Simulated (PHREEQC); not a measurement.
PHREEQC input (ion-association model, phreeqc.dat):

```
SOLUTION 1
  temp 5
  units mmol/kgw
  pH 7 charge
  F 62.6
  K 7.8
  Si 5.3
END
```

Output:

```
Initial solution 1.

-----------------------------Solution composition------------------------------

	Elements           Molality       Moles

	F                 6.260e-02   6.260e-02
	K                 7.800e-03   7.800e-03
	Si                5.300e-03   5.300e-03

----------------------------Description of solution----------------------------

                                       pH  =   2.180      Charge balance
                                       pe  =   4.000
    Specific Conductance (µS/cm,   5°C)  = 1813
                        Density (g/cm³)  =   1.00107
                               Volume (L)  =   1.00061
                        Activity of water  =   0.999
                 Ionic strength (mol/kgw)  =   2.050e-02
                       Mass of water (kg)  =   1.000e+00
                 Total alkalinity (eq/kg)  =  -5.480e-02
                       Temperature (°C)  =   5.00
                  Electrical balance (eq)  =  -7.831e-13
 Percent error, 100*(Cat-|An|)/(Cat+|An|)  =  -0.00
                               Iterations  =  15
                                  Total H  = 1.110460e+02
                                  Total O  = 5.550622e+01

----------------------------Distribution of species----------------------------

                                               Log       Log       Log    mole V
   Species          Molality    Activity  Molality  Activity     Gamma  cm³/mol

   H+              7.402e-03   6.600e-03    -2.131    -2.180    -0.050      0.00
   OH-             3.246e-13   2.822e-13   -12.489   -12.549    -0.061     -5.41
   H2O             5.551e+01   9.991e-01     1.744    -0.000     0.000     18.02
F             6.260e-02
   HF              2.585e-02   2.598e-02    -1.587    -1.585     0.002     11.23
   SiF6-2          5.300e-03   3.124e-03    -2.276    -2.505    -0.230     40.76
   F-              4.259e-03   3.702e-03    -2.371    -2.432    -0.061     -1.84
   HF2-            3.432e-04   2.997e-04    -3.464    -3.523    -0.059     20.66
H(0)          7.598e-16
   H2              3.799e-16   3.817e-16   -15.420   -15.418     0.002     28.63
K             7.800e-03
   K+              7.800e-03   6.785e-03    -2.108    -2.168    -0.061      8.19
O(0)          0.000e+00
   O2              0.000e+00   0.000e+00   -68.465   -68.463     0.002     28.29
Si            5.300e-03
   SiF6-2          5.300e-03   3.124e-03    -2.276    -2.505    -0.230     40.76
   H4SiO4          5.823e-11   5.851e-11   -10.235   -10.233     0.002     54.40
   H3SiO4-         6.762e-19   5.894e-19   -18.170   -18.230    -0.060     27.14
   H2SiO4-2        2.355e-30   1.399e-30   -29.628   -29.854    -0.226     (0)

------------------------------Saturation indices-------------------------------

  Phase               SI** log IAP   log K(278 K,   1 atm)

  Chalcedony       -6.43    -10.23   -3.80  SiO2
  H2(g)           -12.38    -15.42   -3.03  H2
  H2O(g)           -2.06     -0.00    2.06  H2O
  O2(g)           -65.75    -68.46   -2.71  O2
  Quartz           -5.94    -10.23   -4.30  SiO2
  SiO2(a)          -7.34    -10.23   -2.89  SiO2

**For a gas, SI = log10(fugacity). Fugacity = pressure * phi / 1 atm.
  For ideal gases, phi = 1.
```

Precipitation was switched off in this run. Complexes and solids missing from the database can't appear. At this temperature some constants are extrapolated from 25 °C, and those without enthalpy data are left unchanged. SiF6-2 is the database's only silicon fluoride. Rows of some solids may be left out of the saturation table. The pe isn't typed and stays at its default of 4, so the indices of metals, sulfur and redox gases mean little. The printed conductance leaves out ions that have no diffusion coefficient in the database. Solids whose constants lack an enthalpy keep their 25 °C log K in the table.
